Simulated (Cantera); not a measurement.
Cantera run:

```python
import numpy as np
import cantera as ct

gas_names = """
    C CCL CCL2 CCL3 CCL4 CH CHCL CHCL3 CH2 CH2CL2 CH3 CH3CL CH4 C2 C2CL2 C2CL4 C2CL6 C2H C2HCL
    C2H2,acetylene C2H2,vinylidene C2H3,vinyl C2H4 C2H5 C2H6 C3 C3H3,propargyl C3H4,allene C3H4,propyne
    C3H4,cyclo- C3H5,allyl C3H6,propylene C3H6,cyclo- C3H7,n-propyl C3H7,i-propyl C3H8 C4 C4H2
    C4H4,1,3-cyclo- C4H6,butadiene C4H6,2-butyne C4H6,cyclo- C4H8,1-butene C4H8,cis2-buten
    C4H8,tr2-butene C4H8,isobutene C4H8,cyclo- C4H9,n-butyl C4H9,i-butyl C4H9,s-butyl C4H9,t-butyl
    C4H10,isobutane C4H10,n-butane C5 C5H6,1,3cyclo- C5H8,cyclo- C5H10,1-pentene C5H10,cyclo-
    C5H11,pentyl C5H11,t-pentyl C5H12,n-pentane C5H12,i-pentane CH3C(CH3)2CH3 C6H2 C6H5,phenyl C6H6
    C6H10,cyclo- C6H12,1-hexene C6H12,cyclo- C6H13,n-hexyl C7H7,benzyl C7H8 C7H14,1-heptene
    C7H15,n-heptyl C7H16,n-heptane C8H8,styrene C8H10,ethylbenz C8H16,1-octene C8H17,n-octyl
    C8H18,isooctane C8H18,n-octane C9H19,n-nonyl C10H8,naphthale C10H21,n-decyl C12H9,o-bipheny
    C12H10,bipheny CL CL2 H HCL H2 Si SiC SiC2 SiC4H12 SiCL SiCL2 SiCL3 SiCL4 SiH SiHCL3 SiH2 SiH2CL2
    SiH3 SiH3CL SiH4 Si2 Si2C Si3
""".split()
cond_names = """
    C(gr) C6H6(L) C7H8(L) C8H18(L),n-octa Si(cr) Si(L) SiC(b)
""".split()


def load(file, names, dense=False):
    # The tables refer to 1 bar. Condensed volumes are neglected.
    table = {s.name: s for s in ct.Species.list_from_file(file)}
    out = []
    for n in names:
        d = dict(table[n].input_data)
        d["thermo"] = dict(d["thermo"], **{"reference-pressure": 1e5})
        if dense:
            d["equation-of-state"] = {"model": "constant-volume", "density": "1e6 g/cm^3"}
        out.append(ct.Species.from_dict(d))
    return out


gas = ct.Solution(thermo="ideal-gas", species=load("nasa_gas.yaml", gas_names))
cond = {s.name: ct.Solution(thermo="fixed-stoichiometry", species=[s], name=s.name)
        for s in load("nasa_condensed.yaml", cond_names, dense=True)}
atoms = {
    'Si(CH3)4': {'Si': 1, 'C': 4, 'H': 12},
    'HCl': {'H': 1, 'CL': 1},
    'H2': {'H': 2},
}
top_T = {'C(gr)': 4500, 'SiC(b)': 3050}  # K; cautious upper limits of use, not melting points


def equilibrate(T, P, feed):
    n = {}
    for name, mol in feed.items():
        for a, k in atoms[name].items():
            n[a] = n.get(a, 0.0) + k * mol
    gas.TPX = T, P, n
    mass = sum(n.values()) * gas.mean_molecular_weight
    gas.equilibrate("TP")
    valid = [c for c in cond.values() if c.min_temp <= T <= top_T.get(c.name, c.max_temp)]
    mix = ct.Mixture([(gas, mass / gas.mean_molecular_weight)] + [(c, 0.0) for c in valid])
    mix.T, mix.P = T, P
    mix.equilibrate("TP", solver="vcs", rtol=1e-11, max_steps=5000)
    return mix


results = []
feed = {'Si(CH3)4': 1, 'HCl': 0.084, 'H2': 1400}  # mol
for P in [100, 200, 400, 790, 1600, 3200, 6300, 13000, 25000, 50000, 100000]:
    for T in [950, 1100, 1250, 1400, 1550, 1700, 1850, 2000, 2150, 2300, 2450, 2600]:
        mix = equilibrate(T, P, feed)
        results.append((T, P, feed, dict(zip(mix.species_names, mix.species_moles))))

for T, P, feed, n in results:
    print(f"{T:7g} {P:10.4g}  " + (" + ".join(c for c in cond_names if n.get(c, 0) > 1e-12) or "gas only"))
```

It prints:

```
    950        100  C(gr) + SiC(b)
   1100        100  C(gr) + SiC(b)
   1250        100  C(gr) + SiC(b)
   1400        100  C(gr) + SiC(b)
   1550        100  C(gr) + SiC(b)
   1700        100  C(gr) + SiC(b)
   1850        100  C(gr) + SiC(b)
   2000        100  C(gr)
   2150        100  gas only
   2300        100  gas only
   2450        100  gas only
   2600        100  gas only
    950        200  C(gr) + SiC(b)
   1100        200  C(gr) + SiC(b)
   1250        200  C(gr) + SiC(b)
   1400        200  C(gr) + SiC(b)
   1550        200  C(gr) + SiC(b)
   1700        200  C(gr) + SiC(b)
   1850        200  C(gr) + SiC(b)
   2000        200  C(gr)
   2150        200  gas only
   2300        200  gas only
   2450        200  gas only
   2600        200  gas only
    950        400  C(gr) + SiC(b)
   1100        400  C(gr) + SiC(b)
   1250        400  C(gr) + SiC(b)
   1400        400  C(gr) + SiC(b)
   1550        400  C(gr) + SiC(b)
   1700        400  C(gr) + SiC(b)
   1850        400  C(gr) + SiC(b)
   2000        400  C(gr) + SiC(b)
   2150        400  gas only
   2300        400  gas only
   2450        400  gas only
   2600        400  gas only
    950        790  C(gr) + SiC(b)
   1100        790  C(gr) + SiC(b)
   1250        790  C(gr) + SiC(b)
   1400        790  C(gr) + SiC(b)
   1550        790  C(gr) + SiC(b)
   1700        790  C(gr) + SiC(b)
   1850        790  C(gr) + SiC(b)
   2000        790  C(gr) + SiC(b)
   2150        790  gas only
   2300        790  gas only
   2450        790  gas only
   2600        790  gas only
    950       1600  SiC(b)
   1100       1600  C(gr) + SiC(b)
   1250       1600  C(gr) + SiC(b)
   1400       1600  C(gr) + SiC(b)
   1550       1600  C(gr) + SiC(b)
   1700       1600  C(gr) + SiC(b)
   1850       1600  C(gr) + SiC(b)
   2000       1600  C(gr) + SiC(b)
   2150       1600  gas only
   2300       1600  gas only
   2450       1600  gas only
   2600       1600  gas only
    950       3200  SiC(b)
   1100       3200  C(gr) + SiC(b)
   1250       3200  C(gr) + SiC(b)
   1400       3200  C(gr) + SiC(b)
   1550       3200  C(gr) + SiC(b)
   1700       3200  C(gr) + SiC(b)
   1850       3200  C(gr) + SiC(b)
   2000       3200  C(gr) + SiC(b)
   2150       3200  gas only
   2300       3200  gas only
   2450       3200  gas only
   2600       3200  gas only
    950       6300  SiC(b)
   1100       6300  SiC(b)
   1250       6300  C(gr) + SiC(b)
   1400       6300  C(gr) + SiC(b)
   1550       6300  C(gr) + SiC(b)
   1700       6300  C(gr) + SiC(b)
   1850       6300  C(gr) + SiC(b)
   2000       6300  C(gr) + SiC(b)
   2150       6300  SiC(b)
   2300       6300  gas only
   2450       6300  gas only
   2600       6300  gas only
    950    1.3e+04  SiC(b)
   1100    1.3e+04  SiC(b)
   1250    1.3e+04  C(gr) + SiC(b)
   1400    1.3e+04  C(gr) + SiC(b)
   1550    1.3e+04  C(gr) + SiC(b)
   1700    1.3e+04  C(gr) + SiC(b)
   1850    1.3e+04  C(gr) + SiC(b)
   2000    1.3e+04  C(gr) + SiC(b)
   2150    1.3e+04  SiC(b)
   2300    1.3e+04  gas only
   2450    1.3e+04  gas only
   2600    1.3e+04  gas only
    950    2.5e+04  SiC(b)
   1100    2.5e+04  SiC(b)
   1250    2.5e+04  SiC(b)
   1400    2.5e+04  C(gr) + SiC(b)
   1550    2.5e+04  C(gr) + SiC(b)
   1700    2.5e+04  C(gr) + SiC(b)
   1850    2.5e+04  C(gr) + SiC(b)
   2000    2.5e+04  C(gr) + SiC(b)
   2150    2.5e+04  SiC(b)
   2300    2.5e+04  gas only
   2450    2.5e+04  gas only
   2600    2.5e+04  gas only
    950      5e+04  SiC(b)
   1100      5e+04  SiC(b)
   1250      5e+04  SiC(b)
   1400      5e+04  SiC(b)
   1550      5e+04  C(gr) + SiC(b)
   1700      5e+04  C(gr) + SiC(b)
   1850      5e+04  C(gr) + SiC(b)
   2000      5e+04  C(gr) + SiC(b)
   2150      5e+04  SiC(b)
   2300      5e+04  gas only
   2450      5e+04  gas only
   2600      5e+04  gas only
    950      1e+05  SiC(b)
   1100      1e+05  SiC(b)
   1250      1e+05  SiC(b)
   1400      1e+05  SiC(b)
   1550      1e+05  C(gr) + SiC(b)
   1700      1e+05  C(gr) + SiC(b)
   1850      1e+05  C(gr) + SiC(b)
   2000      1e+05  C(gr) + SiC(b)
   2150      1e+05  SiC(b)
   2300      1e+05  SiC(b)
   2450      1e+05  gas only
   2600      1e+05  gas only
```

Equilibrium computed with Cantera from the NASA thermochemical tables; the gas is ideal and each condensed phase is pure. The tables' values for SiCl3 are old estimates.
